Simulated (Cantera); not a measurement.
Source: NASA polynomial tables (part measured, part estimated), evaluated in Cantera. Values are per mole of reaction as written; species without (g) are pure solids or liquids, kept so even where they would boil at 1 bar. VO: taken at fixed stoichiometry.

4 VO₂(g) + H₂O₂(g) → 2 V₂O₅ + H₂(g), with ΔH° = -2034.2 kJ and ΔS° = -903.3 J/K at 300 K.

Problem. How far is the shortcut ΔG° ≈ ΔH°(300 K) − T·ΔS°(300 K) from the full temperature-dependent value at 698, 723, 748, 773, 798, 823, 848, 873, 898, 923, 948 K?

Solution. 
```json
[
 {"T (K)": "698", "shortcut (kJ)": "-1403.7", "full (kJ)": "-1421.2", "difference (kJ)": "17.5", "difference in log10 K": "-1.31", "condensed phases": "V₂O₅(s)"},
 {"T (K)": "723", "shortcut (kJ)": "-1381.1", "full (kJ)": "-1400.7", "difference (kJ)": "19.5", "difference in log10 K": "-1.41", "condensed phases": "V₂O₅(s)"},
 {"T (K)": "748", "shortcut (kJ)": "-1358.5", "full (kJ)": "-1380.2", "difference (kJ)": "21.7", "difference in log10 K": "-1.51", "condensed phases": "V₂O₅(s)"},
 {"T (K)": "773", "shortcut (kJ)": "-1336.0", "full (kJ)": "-1359.9", "difference (kJ)": "23.9", "difference in log10 K": "-1.62", "condensed phases": "V₂O₅(s)"},
 {"T (K)": "798", "shortcut (kJ)": "-1313.4", "full (kJ)": "-1339.6", "difference (kJ)": "26.3", "difference in log10 K": "-1.72", "condensed phases": "V₂O₅(s)"},
 {"T (K)": "823", "shortcut (kJ)": "-1290.8", "full (kJ)": "-1319.5", "difference (kJ)": "28.7", "difference in log10 K": "-1.82", "condensed phases": "V₂O₅(s)"},
 {"T (K)": "848", "shortcut (kJ)": "-1268.2", "full (kJ)": "-1299.4", "difference (kJ)": "31.2", "difference in log10 K": "-1.92", "condensed phases": "V₂O₅(s)"},
 {"T (K)": "873", "shortcut (kJ)": "-1245.6", "full (kJ)": "-1279.4", "difference (kJ)": "33.7", "difference in log10 K": "-2.02", "condensed phases": "V₂O₅(s)"},
 {"T (K)": "898", "shortcut (kJ)": "-1223.0", "full (kJ)": "-1259.4", "difference (kJ)": "36.4", "difference in log10 K": "-2.12", "condensed phases": "V₂O₅(s)"},
 {"T (K)": "923", "shortcut (kJ)": "-1200.5", "full (kJ)": "-1239.6", "difference (kJ)": "39.1", "difference in log10 K": "-2.21", "condensed phases": "V₂O₅(s)"},
 {"T (K)": "948", "shortcut (kJ)": "-1177.9", "full (kJ)": "-1220.5", "difference (kJ)": "42.6", "difference in log10 K": "-2.35", "condensed phases": "V₂O₅(l)"}
]
```
The shortcut ignores heat capacities and the phase changes listed.
